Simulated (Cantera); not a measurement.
Cantera run:

```python
import numpy as np
import cantera as ct

gas_names = [...]  # 139 gases of nasa_gas.yaml made of C, H, N, O, Pb
cond_names = """
    C(gr) C6H6(L) C7H8(L) C8H18(L),n-octa H2O(s) H2O(L) Pb(cr) Pb(L) PbO(rd) PbO(yw) PbO(L) PbO2(s)
    Pb3O4(s)
""".split()


# ... load() reads the species with a 1 bar reference pressure and builds the phases ...
atoms = {
    'Pb': {'Pb': 1},
    'CO': {'C': 1, 'O': 1},
    'H2': {'H': 2},
    'NH3': {'N': 1, 'H': 3},
}
top_T = {'C(gr)': 4500, 'Pb3O4(s)': 820}  # K; cautious upper limits of use, not melting points


# ... equilibrate(T, P, feed) seeds the gas with the atoms and calls Mixture.equilibrate('TP', solver="vcs", rtol=1e-11, max_steps=5000) ...
results = []
feed = {'Pb': 1, 'CO': 2.7, 'H2': 110, 'NH3': 0.66}  # mol
P = 100000  # Pa
for T in [1025, 1125, 1225, 1325, 1425, 1525, 1625, 1725]:
    mix = equilibrate(T, P, feed)
    results.append((T, P, feed, dict(zip(mix.species_names, mix.species_moles))))

top = {s: max(r[3][s] / sum(r[3][g] for g in gas_names) for r in results) for s in gas_names}
cols = sorted((s for s in top if top[s] > 1e-05), key=lambda s: -top[s])[:5]
seen = [c for c in cond_names if any(r[3].get(c, 0) > 1e-12 for r in results)]
print("log10 of partial pressures in bar; condensed amounts in mol")
print(f"{'T/K':>10s}" + "".join(f"{s[:9]:>10s}" for s in cols + seen))
for T, P, feed, n in results:
    ng = sum(n[g] for g in gas_names)
    print(f"{T:10.4g}" + "".join(f"{np.log10(max(n[s] / ng * P / 1e5, 1e-99)):10.3f}" for s in cols)
          + "".join(f"{n.get(c, 0):10.4g}" for c in seen))
```

Output:

```
log10 of partial pressures in bar; condensed amounts in mol
       T/K        H2        CO       CH4       H2O        Pb     Pb(L)
      1025    -0.018    -1.976    -1.867    -1.873    -4.556    0.9969
      1125    -0.014    -1.738    -2.253    -2.260    -3.723    0.9787
      1225    -0.013    -1.668    -2.645    -2.651    -3.029    0.8938
      1325    -0.014    -1.645    -2.999    -3.003    -2.443    0.5882
      1425    -0.016    -1.638    -3.313    -3.314    -2.061         0
      1525    -0.016    -1.634    -3.588    -3.577    -2.061         0
      1625    -0.016    -1.632    -3.838    -3.800    -2.061         0
      1725    -0.016    -1.631    -4.077    -3.978    -2.061         0
```

Cantera equilibrium calculation (NASA polynomials, part measured and part estimated; ideal gas, pure solids and liquids).
